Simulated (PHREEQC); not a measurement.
KOH is added in steps, without added water, to 1 kg of water holding 1.5 mmol/kgw Cu(NO3)2, at 25 °C. O2 is buffered at 0.21 atm. No CO2 enters from the air. Solids allowed: Tenorite, Cu2(OH)3NO3. Others were left out.

Base run: PHREEQC, ion-association model, wateq4f.dat. Each further column changes one thing. The table gives pH.

| KOH added (mol) | base | temperature from 25 to 50 °C | temperature from 25 to 30 °C | Cu(NO3)2 from 0.0015 to 0.00165 mol/kgw | no solid may form |
|---|---|---|---|---|---|
| 0 | 5.20 | 4.85 | 5.15 | 5.18 | 5.20 |
| 0.0003583 | 5.31 | 4.88 | 5.22 | 5.29 | ? |
| 0.0007167 | 5.34 | 4.91 | 5.25 | ? | 6.46 |
| 0.001075 | 5.38 | 4.95 | 5.29 | 5.35 | 6.66 |
| 0.001433 | 5.42 | 4.99 | 5.33 | 5.38 | 6.86 |
| 0.001792 | 5.48 | 5.05 | 5.38 | 5.43 | 7.05 |
| 0.00215 | 5.55 | 5.12 | 5.46 | 5.49 | 7.25 |
| 0.002508 | 5.67 | 5.24 | 5.58 | 5.57 | 7.48 |
| 0.002867 | 5.95 | 5.53 | 5.86 | 5.70 | 7.86 |
| 0.003225 | 10.32 | 9.60 | 10.16 | 6.08 | 10.32 |
| 0.003583 | 10.74 | 10.01 | 10.58 | ? | 10.73 |
| 0.003942 | 10.94 | 10.22 | 10.78 | 10.78 | 10.94 |
| 0.0043 | 11.08 | 10.36 | 10.92 | ? | 11.08 |

Task: Complete the blanks.

Result: 
- 0.0003583, no solid may form: 6.21
- 0.0007167, Cu(NO3)2 from 0.0015 to 0.00165 mol/kgw: 5.32
- 0.003583, Cu(NO3)2 from 0.0015 to 0.00165 mol/kgw: 10.42
- 0.0043, Cu(NO3)2 from 0.0015 to 0.00165 mol/kgw: 10.97

The database's constant for dissolved Cu(OH)2 is higher than later reviews accept. Constants without temperature data keep their 25 °C values here. In at least one series the solution becomes supersaturated in solids that the run did not let form, among them Tenorite, Cu2(OH)3NO3.
